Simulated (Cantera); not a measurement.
# Stirred combustor or abatement burner

A perfectly stirred reactor is fed with 3.12 % C₂H₄, 20.4 % O₂, 76.5 % N₂, at 2250 Torr; it is adiabatic with a 450 K inlet, and is followed from long to short residence time, starting on the burning branch (τ in s: 0.075, 0.022, 0.0066, 0.0019, 0.00058, 0.00017, 5e-05, 1.5e-05, 4.4e-06).

Model: GRI-Mech 3.0 (53 species, 325 reactions), integrated in Cantera. GRI-Mech 3.0 was tuned for natural gas; its chemistry of ethylene as a main component is partial and can be far from experiment.

| τ (s) | T (K) | x C₂H₄ | x O₂ | x CH₃ | x NO | x H₂O₂ |
|---|---|---|---|---|---|---|
| 0.075 | 1633 | 7.75e-6 | 0.110 | 2.49e-7 | 7.32e-6 | 1.02e-7 |
| 0.022 | 1629 | 1.61e-5 | 0.110 | 6.82e-7 | 7.09e-6 | 1.79e-7 |
| 0.0066 | 1620 | 3.23e-5 | 0.110 | 1.71e-6 | 5.66e-6 | 3.06e-7 |
| 0.0019 | 1599 | 6.70e-5 | 0.111 | 4.24e-6 | 3.64e-6 | 5.32e-7 |
| 0.00058 | 1556 | 0.000149 | 0.113 | 1.03e-5 | 2.07e-6 | 9.68e-7 |
| 0.00017 | 450 | 0.0312 | 0.204 | <1e-12 | <1e-12 | <1e-12 |
| 5.0e-5 | 450 | 0.0312 | 0.204 | <1e-12 | <1e-12 | <1e-12 |
| 1.5e-5 | 450 | 0.0312 | 0.204 | <1e-12 | <1e-12 | <1e-12 |
| 4.4e-6 | 450 | 0.0312 | 0.204 | <1e-12 | <1e-12 | <1e-12 |
x: mole fraction; the columns are a selection and need not sum to one.
